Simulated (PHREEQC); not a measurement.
PHREEQC input (ion-association model, phreeqc.dat):

```
SOLUTION 1
  temp 60
  units mmol/kgw
  pH 7 charge
  Na 5
  Si 0.00036
  C(4) 1.6
  K 3.2
END
```

Output:

```
Initial solution 1.

-----------------------------Solution composition------------------------------

	Elements           Molality       Moles

	C(4)              1.600e-03   1.600e-03
	K                 3.200e-03   3.200e-03
	Na                5.000e-03   5.000e-03
	Si                3.600e-07   3.600e-07

----------------------------Description of solution----------------------------

                                       pH  =  10.687      Charge balance
                                       pe  =   4.000
    Specific Conductance (µS/cm,  60°C)  = 2956
                        Density (g/cm³)  =   0.98360
                               Volume (L)  =   1.01711
                        Activity of water  =   1.000
                 Ionic strength (mol/kgw)  =   8.967e-03
                       Mass of water (kg)  =   1.000e+00
                 Total alkalinity (eq/kg)  =   8.200e-03
                       Total CO2 (mol/kg)  =   1.600e-03
                       Temperature (°C)  =  60.00
                  Electrical balance (eq)  =  -2.255e-17
 Percent error, 100*(Cat-|An|)/(Cat+|An|)  =  -0.00
                               Iterations  =   9
                                  Total H  = 1.110179e+02
                                  Total O  = 5.551624e+01

----------------------------Distribution of species----------------------------

                                               Log       Log       Log    mole V
   Species          Molality    Activity  Molality  Activity     Gamma  cm³/mol

   OH-             5.226e-03   4.695e-03    -2.282    -2.328    -0.047     -3.86
   H+              2.255e-11   2.056e-11   -10.647   -10.687    -0.040      0.00
   H2O             5.551e+01   9.997e-01     1.744    -0.000     0.000     18.32
C(4)          1.600e-03
   CO3-2           1.071e-03   7.129e-04    -2.970    -3.147    -0.177     -5.85
   NaCO3-          3.031e-04   2.728e-04    -3.518    -3.564    -0.046      0.02
   HCO3-           2.259e-04   2.041e-04    -3.646    -3.690    -0.044     25.87
   NaHCO3          4.061e-07   4.069e-07    -6.391    -6.390     0.001      1.80
   CO2             8.172e-09   8.188e-09    -8.088    -8.087     0.001     36.19
   (CO2)2          3.166e-18   3.172e-18   -17.500   -17.499     0.001     72.38
H(0)          4.372e-33
   H2              2.186e-33   2.190e-33   -32.660   -32.659     0.001     28.58
K             3.200e-03
   K+              3.200e-03   2.876e-03    -2.495    -2.541    -0.046      9.80
Na            5.000e-03
   Na+             4.696e-03   4.234e-03    -2.328    -2.373    -0.045     -0.19
   NaCO3-          3.031e-04   2.728e-04    -3.518    -3.564    -0.046      0.02
   NaHCO3          4.061e-07   4.069e-07    -6.391    -6.390     0.001      1.80
   NaOH            1.984e-15   1.988e-15   -14.703   -14.702     0.001     (0)
O(0)          2.226e-17
   O2              1.113e-17   1.115e-17   -16.953   -16.953     0.001     32.38
Si            3.600e-07
   H3SiO4-         3.348e-07   3.012e-07    -6.475    -6.521    -0.046     28.03
   H4SiO4          1.569e-08   1.572e-08    -7.804    -7.803     0.001     50.07
   H2SiO4-2        9.554e-09   6.362e-09    -8.020    -8.196    -0.177     (0)

------------------------------Saturation indices-------------------------------

  Phase               SI** log IAP   log K(333 K,   1 atm)

  Chalcedony       -4.62     -7.80   -3.19  SiO2
  CO2(g)           -6.30     -8.09   -1.78  CO2
  H2(g)           -29.52    -32.66   -3.14  H2
  H2O(g)           -0.71     -0.00    0.71  H2O
  O2(g)           -13.89    -16.95   -3.06  O2
  Quartz           -4.28     -7.80   -3.52  SiO2
  SiO2(a)          -5.35     -7.80   -2.45  SiO2

**For a gas, SI = log10(fugacity). Fugacity = pressure * phi / 1 atm.
  For ideal gases, phi = 1.
```

Precipitation was switched off in this run. Constants without temperature data keep their 25 °C values here. Rows of some solids may be left out of the saturation table. The pe isn't typed and stays at its default of 4, so the indices of metals, sulfur and redox gases mean little. Solids whose constants lack an enthalpy keep their 25 °C log K in the table.
